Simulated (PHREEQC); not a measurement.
Part of a PHREEQC output (ion-association model, wateq4f.dat) (species under 1e-09 mol/kgw left out):

```
Initial solution 1.

-----------------------------Solution composition------------------------------

	Elements           Molality       Moles

	K                 2.010e-02   2.010e-02
	N(5)              2.700e-03   2.700e-03
	P                 1.500e-02   1.500e-02

----------------------------Description of solution----------------------------

                                       pH  =   6.132      Charge balance
                                       pe  =   4.000
                        Activity of water  =   0.999
                 Ionic strength (mol/kgw)  =   2.241e-02
                       Mass of water (kg)  =   1.000e+00
                 Total alkalinity (eq/kg)  =   2.400e-03
                       Temperature (°C)  =  93.00
                  Electrical balance (eq)  =  -2.265e-17
 Percent error, 100*(Cat-|An|)/(Cat+|An|)  =  -0.00
                               Iterations  =   8
                                  Total H  = 1.110400e+02
                                  Total O  = 5.557432e+01

----------------------------Distribution of species----------------------------

                                               Log       Log       Log    mole V
   Species          Molality    Activity  Molality  Activity     Gamma  cm³/mol

   H+              8.483e-07   7.380e-07    -6.071    -6.132    -0.060      0.00
   OH-             6.720e-07   5.655e-07    -6.173    -6.248    -0.075     (0)
   H2O             5.551e+01   9.994e-01     1.744    -0.000     0.000     18.70
K             2.010e-02
   K+              2.005e-02   1.689e-02    -1.698    -1.772    -0.075     (0)
   KHPO4-          4.759e-05   4.058e-05    -4.322    -4.392    -0.069     (0)
N(5)          2.700e-03
   NO3-            2.700e-03   2.264e-03    -2.569    -2.645    -0.077     (0)
P             1.500e-02
   H2PO4-          1.260e-02   1.074e-02    -1.900    -1.969    -0.069     (0)
   HPO4-2          2.355e-03   1.232e-03    -2.628    -2.909    -0.281     (0)
   KHPO4-          4.759e-05   4.058e-05    -4.322    -4.392    -0.069     (0)
   H3PO4           2.247e-06   2.258e-06    -5.648    -5.646     0.002     (0)
   PO4-3           9.772e-09   2.276e-09    -8.010    -8.643    -0.633     (0)

------------------------------Saturation indices-------------------------------

  Phase               SI** log IAP   log K(366 K,   1 atm)

  H2(g)           -20.26    -23.65   -3.39  H2
  H2O(g)           -0.08     -0.00    0.08  H2O
  O2(g)           -24.09    -27.20   -3.11  O2

**For a gas, SI = log10(fugacity). Fugacity = pressure * phi / 1 atm.
  For ideal gases, phi = 1.
```

Q: What share of the P does its main species hold, and what mean charge does dissolved P carry?

A: H2PO4- holds 84 % of the P; over all its species the charge per P is -1.16.

This is a speciation only: nothing precipitates in the calculation. Species that the database lacks are ignored. H3PO4, which wateq4f.dat lacks, is added to it with the constant of phreeqc.dat. Constants without temperature data keep their 25 °C values here. Rows of some solids may be left out of the saturation table. The pe isn't typed and stays at its default of 4, so the indices of metals, sulfur and redox gases mean little. Solids whose constants lack an enthalpy keep their 25 °C log K in the table.
